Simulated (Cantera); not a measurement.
A closed system holds: 1 mol CH4, 0.16 mol CO2, 0.81 mol N2, at 0.00100 bar.

Equilibrium computed with Cantera from the NASA thermochemical tables; the gas is ideal and each condensed phase is pure. Candidate condensed phases: C, C6H6, C7H8, C8H18, H2O; 136 gas species. Equilibrium is a limit: real reactors are often held back by kinetics, nucleation or transport.

Problem. What share of the C ends up in condensed phases as a function of T (K), at 1425, 1575, 1725, 1875, 2025, 2175, 2325?

Solution. 
| T (K) | C condensed (%) | as |
|---|---|---|
| 1425 | 72.3 | C(graphite) |
| 1575 | 72.2 | C(graphite) |
| 1725 | 71.9 | C(graphite) |
| 1875 | 71.3 | C(graphite) |
| 2025 | 70.3 | C(graphite) |
| 2175 | 68.6 | C(graphite) |
| 2325 | 66.3 | C(graphite) |
